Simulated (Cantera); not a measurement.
Cantera with NASA thermochemical tables; ideal gases at 1 bar, condensed phases pure. Values are per mole of reaction as written; species without (g) are pure solids or liquids, kept so even where they would boil at 1 bar. TiO: taken at fixed stoichiometry.

Problem. Between 1075 and 2275 K, where is each reaction favourable under standard conditions?
- Ti + O(g) ⇌ TiO

Solution. 
- Ti + O(g) ⇌ TiO: ΔG° is -622 kJ at 1075 K and -442 kJ at 2275 K; it stays negative (K > 1). ΔH° is -751 kJ and ΔS° -136 J/K at 2275 K.
